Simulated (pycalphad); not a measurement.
All values are pycalphad results on the COST 507 light-alloy database (1999) (1 atm), not direct measurements. The data set is of 1999 and partly superseded. Phase fractions are per mole of atoms.

Problem. Give the equilibrium state of Al-18.12Si-0.25C (at.%) at 575 K.

Solution. fcc, fraction 0.814, with 0.06 Si, <0.01 C at.%; diamond (Si), fraction 0.180, with >99.99 Si, <0.01 C at.%; AL8SIC7, fraction 0.006, with 6.2 Si, 43.8 C at.%.

Problem. Give the equilibrium state of Al-18.12Si-0.25C (at.%) at 1325 K.

Solution. liquid, fraction 0.994, with 18.2 Si, <0.01 C at.%; AL4SIC4, fraction 0.006, with 11.1 Si, 44.4 C at.%.

Database names, with the compositions (at.%) that they take in these runs: AL8SIC7: Al 50 C 44 Si 6; AL4SIC4: Al 44 C 44 Si 11.
